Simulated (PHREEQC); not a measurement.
Part of a PHREEQC output (ion-association model, phreeqc.dat) (species under 1e-09 mol/kgw left out):

```
Initial solution 1.

-----------------------------Solution composition------------------------------

	Elements           Molality       Moles

	Cl                5.600e-01   5.600e-01
	Cu(2)             2.800e-01   2.800e-01

----------------------------Description of solution----------------------------

                                       pH  =   4.096      Charge balance
                                       pe  =   4.000
    Specific Conductance (µS/cm,  25°C)  = 35662
                        Density (g/cm³)  =   1.03039
                               Volume (L)  =   1.00705
                        Activity of water  =   0.987
                 Ionic strength (mol/kgw)  =   6.974e-01
                       Mass of water (kg)  =   1.000e+00
                 Total alkalinity (eq/kg)  =   4.176e-13
                       Temperature (°C)  =  25.00
                  Electrical balance (eq)  =   2.820e-12
 Percent error, 100*(Cat-|An|)/(Cat+|An|)  =   0.00
                               Iterations  =   8
                                  Total H  = 1.110126e+02
                                  Total O  = 5.550632e+01

----------------------------Distribution of species----------------------------

                                               Log       Log       Log    mole V
   Species          Molality    Activity  Molality  Activity     Gamma  cm³/mol

   H+              1.065e-04   8.024e-05    -3.973    -4.096    -0.123      0.00
   H2O             5.551e+01   9.870e-01     1.744    -0.006     0.000     18.07
Cl            5.600e-01
   Cl-             4.859e-01   3.055e-01    -0.313    -0.515    -0.202     18.80
   CuCl+           6.299e-02   3.946e-02    -1.201    -1.404    -0.203      1.93
   CuCl2           5.514e-03   6.475e-03    -2.259    -2.189     0.070     31.02
   CuCl3-          1.120e-05   7.019e-06    -4.951    -5.154    -0.203     (0)
   CuCl4-2         5.619e-08   1.075e-08    -7.250    -7.969    -0.718     (0)
Cu(2)         2.800e-01
   Cu+2            2.114e-01   4.799e-02    -0.675    -1.319    -0.644    -25.29
   CuCl+           6.299e-02   3.946e-02    -1.201    -1.404    -0.203      1.93
   CuCl2           5.514e-03   6.475e-03    -2.259    -2.189     0.070     31.02
   Cu2(OH)2+2      4.839e-05   1.525e-05    -4.315    -4.817    -0.502     (0)
   CuCl3-          1.120e-05   7.019e-06    -4.951    -5.154    -0.203     (0)
   CuOH+           9.422e-06   5.903e-06    -5.026    -5.229    -0.203     (0)
   Cu(OH)2         1.292e-07   1.517e-07    -6.889    -6.819     0.070     (0)
   CuCl4-2         5.619e-08   1.075e-08    -7.250    -7.969    -0.718     (0)

------------------------------Saturation indices-------------------------------

  Phase               SI** log IAP   log K(298 K,   1 atm)

  H2(g)           -16.24    -19.34   -3.10  H2
  H2O(g)           -1.51     -0.01    1.50  H2O
  O2(g)           -50.82    -53.71   -2.89  O2

**For a gas, SI = log10(fugacity). Fugacity = pressure * phi / 1 atm.
  For ideal gases, phi = 1.
```

**Question.** What share of the Cl does its main species hold, and what mean charge does dissolved Cl carry?

**Answer.** Cl- holds 87 % of the Cl; over all its species the charge per Cl is -0.76.

No solid was allowed to form. Rows of some solids may be left out of the saturation table. The pe isn't typed and stays at its default of 4, so the indices of metals, sulfur and redox gases mean little. The printed conductance leaves out ions that have no diffusion coefficient in the database.
